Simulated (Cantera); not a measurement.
Feed: 1 mol CO, 0.68 mol H2, equilibrated at 2002 °C and 0.158 Torr.

Cantera equilibrium calculation (NASA polynomials, part measured and part estimated; ideal gas, pure solids and liquids). Candidate condensed phases: C, C6H6, C7H8, C8H18, H2O; 110 gas species. Rates play no part.

Base state: CO 0.515, H 0.271, H2 0.214 (mole fractions); condensed: gas only.

**Question.** What changes in the equilibrium state with this change: CO replaced by acetone?

**Answer.** 
```tsv
species	before	after
H2	0.214	0.438
H	0.271	0.388
CO	0.515	0.172
C3	<1e-9	4.99e-5
C2H2 (acetylene)	3.93e-8	0.00167
C2H	2.11e-9	6.26e-5
C	1.83e-7	2.64e-5
C(graphite), mol	0	1.98
```
The feed counts by its element totals alone.
